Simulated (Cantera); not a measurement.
What does this Cantera script print?

```python
import numpy as np
import cantera as ct

gas = ct.Solution("gri30.yaml")
gas.TPX = 625, 500000, {'C2H6': 1, 'O2': 6.03, 'N2': 22.7}
inlet = ct.Reservoir(gas, clone=True)
gas.equilibrate("HP")  # start burning
reactor = ct.IdealGasConstPressureReactor(gas, energy="on", clone=False)
exhaust = ct.Reservoir(gas, clone=True)
tau = [0.29, 0.087, 0.026, 0.0079, 0.0024, 0.00072, 0.00022, 6.6e-05, 2e-05][0]
for a, b in ((inlet, reactor), (reactor, exhaust)):
    ct.MassFlowController(a, b, mdot=lambda t: reactor.mass / tau)
net = ct.ReactorNet([reactor])
show = ['C2H6', 'O2', 'C2H2', 'OH', 'CO']

rows = []
print(f"{'tau/s':>10s}{'T/K':>9s}" + "".join(f"{s:>11s}" for s in show))
for tau in [0.29, 0.087, 0.026, 0.0079, 0.0024, 0.00072, 0.00022, 6.6e-05, 2e-05]:
    net.initial_time = 0.0
    net.advance(30 * tau)
    before = gas.X
    net.advance(40 * tau)
    drift = np.max(np.abs(gas.X - before) / (gas.X + 1e-9))
    rows.append([gas.T, *gas[show].X, drift])
    print(f"{tau:10.3e}{gas.T:9.1f}" + "".join(f"{x:11.3e}" for x in gas[show].X))
```

It prints:

```
     tau/s      T/K       C2H6         O2       C2H2         OH         CO
 2.900e-01   1916.1  1.209e-07  8.342e-02  3.654e-07  7.476e-04  9.394e-05
 8.700e-02   1915.4  3.717e-07  8.349e-02  1.021e-06  8.291e-04  1.521e-04
 2.600e-02   1913.0  1.048e-06  8.354e-02  2.345e-06  1.021e-03  3.055e-04
 7.900e-03   1907.7  2.649e-06  8.363e-02  4.282e-06  1.365e-03  6.602e-04
 2.400e-03   1897.0  6.310e-06  8.389e-02  6.614e-06  1.873e-03  1.447e-03
 7.200e-04   1875.6  1.501e-05  8.461e-02  9.081e-06  2.505e-03  3.193e-03
 2.200e-04   1834.0  3.760e-05  8.651e-02  1.168e-05  3.055e-03  7.009e-03
 6.600e-05   1738.2  1.318e-04  9.262e-02  1.880e-05  2.838e-03  1.692e-02
 2.000e-05    625.0  3.364e-02  2.028e-01 -1.526e-17 -3.285e-27 -2.155e-15
```

Computed with Cantera and GRI-Mech 3.0 (53 species, 325 reactions).
